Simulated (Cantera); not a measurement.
A perfectly stirred reactor is fed with 0.946 % C₂H₄, 1.56 % O₂, 97.5 % N₂, equivalence ratio 1.8, at 4650 Torr; it is held at 1225 K, and followed from long to short residence time.

Computed with Cantera and GRI-Mech 3.0 (53 species, 325 reactions). GRI-Mech 3.0 was tuned for natural gas; its chemistry of ethylene as a main component is partial and can be far from experiment.

Predict: x(C₂H₄) at τ = 17.0 s; x(O₂) at τ = 17.0 s; x(C₂H₂) at τ = 17.0 s; x(CH₂O) at τ = 17.0 s; x(C₂H₄) at τ = 0.100 s; x(O₂) at τ = 0.100 s; x(C₂H₂) at τ = 0.100 s; x(NO) at τ = 0.100 s; x(CH₂O) at τ = 0.100 s.


```
Quantity                   Value
----------------------  --------
x(C₂H₄) at τ = 17.0 s   0.000302
x(O₂) at τ = 17.0 s     0.000119
x(C₂H₂) at τ = 17.0 s   0.000575
x(CH₂O) at τ = 17.0 s    1.71e-6
x(C₂H₄) at τ = 0.100 s  0.000962
x(O₂) at τ = 0.100 s     0.00129
x(C₂H₂) at τ = 0.100 s  0.000309
x(NO) at τ = 0.100 s     1.33e-9
x(CH₂O) at τ = 0.100 s   2.49e-5
```
